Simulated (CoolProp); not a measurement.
A simple Rankine cycle with diethyl ether: condensing at 314.15 K, boiler at 0.446 MPa, turbine inlet 507.2 K, turbine efficiency 0.85, pump efficiency 0.8, no recuperator. Each further row changes one setting.

The numbers come from the reference Helmholtz-energy equation of state, Thol 2014 in CoolProp.

| case | thermal efficiency (%) | net work (kJ/kg) | heat in (kJ/kg) | turbine exit temperature (K) | volume ratio over the turbine |
|---|---|---|---|---|---|
| as stated | 7.7 | 57.0 | 736 | 479.4 | 3.39 |
| turbine inlet 527.2 K | 7.6 | 59.5 | 782 | 499.1 | 3.38 |
| condensing temperature 306.15 K | 9.2 | (withheld) | 755 | 473.5 | 4.43 |
| boiler pressure 0.312 MPa | (withheld) | 41.4 | (withheld) | 487.4 | (withheld) |
| turbine efficiency 0.75 | (withheld) | 50.2 | 736 | 482.4 | 3.41 |

Problem. Fill in the missing entries.

Solution. 
- condensing temperature 306.15 K, net work (kJ/kg): 69.4
- boiler pressure 0.312 MPa, thermal efficiency (%): 5.6
- boiler pressure 0.312 MPa, heat in (kJ/kg): 738
- boiler pressure 0.312 MPa, volume ratio over the turbine: 2.39
- turbine efficiency 0.75, thermal efficiency (%): 6.8
